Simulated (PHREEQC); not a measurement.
PHREEQC input (ion-association model, phreeqc.dat):

```
SOLUTION 1
  temp 5
  units mmol/kgw
  pH 7 charge
  Cl 4.5195
  K 0.0195
END
```

Output (species under 1e-12 mol/kgw left out):

```
Initial solution 1.

-----------------------------Solution composition------------------------------

	Elements           Molality       Moles

	Cl                4.520e-03   4.520e-03
	K                 1.950e-05   1.950e-05

----------------------------Description of solution----------------------------

                                       pH  =   2.375      Charge balance
                                       pe  =   4.000
    Specific Conductance (µS/cm,   5°C)  = 1072
                        Density (g/cm³)  =   1.00005
                               Volume (L)  =   1.00011
                        Activity of water  =   1.000
                 Ionic strength (mol/kgw)  =   4.520e-03
                       Mass of water (kg)  =   1.000e+00
                 Total alkalinity (eq/kg)  =  -4.500e-03
                       Temperature (°C)  =   5.00
                  Electrical balance (eq)  =   5.957e-15
 Percent error, 100*(Cat-|An|)/(Cat+|An|)  =   0.00
                               Iterations  =   9
                                  Total H  = 1.110169e+02
                                  Total O  = 5.550622e+01

----------------------------Distribution of species----------------------------

                                               Log       Log       Log    mole V
   Species          Molality    Activity  Molality  Activity     Gamma  cm³/mol

   H+              4.500e-03   4.221e-03    -2.347    -2.375    -0.028      0.00
   H2O             5.551e+01   9.998e-01     1.744    -0.000     0.000     18.02
Cl            4.520e-03
   Cl-             4.520e-03   4.211e-03    -2.345    -2.376    -0.031     16.99
K             1.950e-05
   K+              1.950e-05   1.817e-05    -4.710    -4.741    -0.031      8.13

------------------------------Saturation indices-------------------------------

  Phase               SI** log IAP   log K(278 K,   1 atm)

  H2(g)           -12.77    -15.81   -3.03  H2
  H2O(g)           -2.06     -0.00    2.06  H2O
  O2(g)           -64.97    -67.69   -2.71  O2
  Sylvite          -7.91     -7.12    0.79  KCl

**For a gas, SI = log10(fugacity). Fugacity = pressure * phi / 1 atm.
  For ideal gases, phi = 1.
```

This is a speciation only: nothing precipitates in the calculation. Away from 25 °C the constants follow the database's enthalpies or fits; those with neither stay at their 25 °C values. Rows of some solids may be left out of the saturation table. The pe isn't typed and stays at its default of 4, so the indices of metals, sulfur and redox gases mean little. Solids whose constants lack an enthalpy keep their 25 °C log K in the table.
